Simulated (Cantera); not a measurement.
Standard-state values (1 bar) from the NASA 1993 polynomials, evaluated with Cantera. Values are per mole of reaction as written; species without (g) are pure solids or liquids, kept so even where they would boil at 1 bar.

Problem. Between 300 and 725 K, where is each reaction favourable under standard conditions?
- 6 NH4Cl + 6 Cs + N2(g) ⇌ 6 CsCl + 8 NH3(g)

Solution. 
- 6 NH4Cl + 6 Cs + N2(g) ⇌ 6 CsCl + 8 NH3(g): ΔG° is -1400 kJ at 300 K and -1707 kJ at 725 K; it stays negative (K > 1). ΔH° is -1231 kJ and ΔS° 657 J/K at 725 K.
